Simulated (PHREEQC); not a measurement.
Predominance of Cd at 25 °C: total Cd 7e-05 mol/kgw, in an inert sodium salt; pH is set by adding NaOH or an inert acid, and the ionic strength runs from 0.010 to 0.54 mol/kgw over the map. No CO2 enters from the air. The second axis is log10 of total C(4) in mol/kgw; Cd is present as Cd, under 0.21 atm of O2. The run lets Cd(OH)2, Otavite precipitate or redissolve, and no other solid.  Each point names the form that holds most of the Cd.

Model: ion-association model, wateq4f.dat, run in PHREEQC.

```
log total C(4) | pH from 4 to 13 in steps of 0.56
    -1 | 1  1  1  3  3  3  3  3  3  3  3  3  3  3  2  2  2
  -1.5 | 1  1  1  3  3  3  3  3  3  3  3  3  3  3  2  2  2
    -2 | 1  1  1  1  3  3  3  3  3  3  3  3  3  3  2  2  2
  -2.5 | 1  1  1  1  3  3  3  3  3  3  3  3  3  3  2  2  2
    -3 | 1  1  1  1  1  3  3  3  3  3  3  3  3  2  2  2  2
  -3.5 | 1  1  1  1  1  3  3  3  3  3  3  3  3  2  2  2  2
    -4 | 1  1  1  1  1  1  3  3  3  3  3  3  2  2  2  2  2
  -4.5 | 1  1  1  1  1  1  1  1  1  1  2  2  2  2  2  2  2
    -5 | 1  1  1  1  1  1  1  1  1  1  2  2  2  2  2  2  2
  -5.5 | 1  1  1  1  1  1  1  1  1  1  2  2  2  2  2  2  2
    -6 | 1  1  1  1  1  1  1  1  1  1  2  2  2  2  2  2  2
  -6.5 | 1  1  1  1  1  1  1  1  1  1  2  2  2  2  2  2  2
    -7 | 1  1  1  1  1  1  1  1  1  1  2  2  2  2  2  2  2
```

Key: 1 = Cd+2, 2 = Cd(OH)2 (solid), 3 = Otavite (solid).

Phases and species missing from the database can't appear, and slow reactions may keep a real system off this map.
